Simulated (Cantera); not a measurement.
A freely propagating, adiabatic, planar premixed flame of C₂H₄ : O₂ : N₂ = 1 : 3 : 11.3 (molar parts), unburnt at 598 K and 1.68 atm; mixture-averaged transport, grid criteria slope 0.08 and curve 0.16, no radiation.

Cantera simulation using GRI-Mech 3.0 (53 species, 325 reactions); the numbers are that mechanism's predictions, not measurements. GRI-Mech 3.0 was tuned for natural gas; its chemistry of ethylene as a main component is partial and can be far from experiment. Burning velocities carry a grid error of a few per cent, more on coarse grids.

### Question
What does this change do: inlet temperature 598 to 375 K?

### Answer
| quantity | before | after |
|---|---|---|
| laminar burning velocity | 244 cm/s | 110 cm/s |
| thermal thickness | 0.143 mm | 0.153 mm |
| peak x(HO₂) | 0.000991 | 0.000883 |
| peak x(OH) | 0.0119 | 0.00976 |
